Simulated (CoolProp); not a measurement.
A single-stage vapour-compression cycle with the fluid: evaporating at 269.15 K (dew point), condensing at 307.15 K (bubble point), superheat 10 K, subcooling 5 K, compressor efficiency 0.8, no pressure losses. The same conditions are run with several fluids, on thermodynamics alone (safety and materials aside).

Values from CoolProp's reference Helmholtz-energy equation of state of each fluid (CH3F (R41): Lemmon 2006; R245ca: Zhou 2016; R113: Marx 1992; 1-butene: Lemmon 2005; trans-2-butene: Lemmon 2005; sulfur dioxide: Gao 2016).

```csv
fluid,cooling COP,pressure ratio,discharge temperature (K),refrigerating effect (kJ/kg),volumetric capacity (kJ/m³)
CH3F (R41),3.94,2.57,356.3,271,9320
R245ca,5.11,5.00,321.8,184,302
R113,5.17,5.11,321.0,136,137
1-butene,5.08,3.50,326.5,331,921
trans-2-butene,5.12,3.68,326.8,350,732
sulfur dioxide,4.92,3.99,391.1,345,1290
```
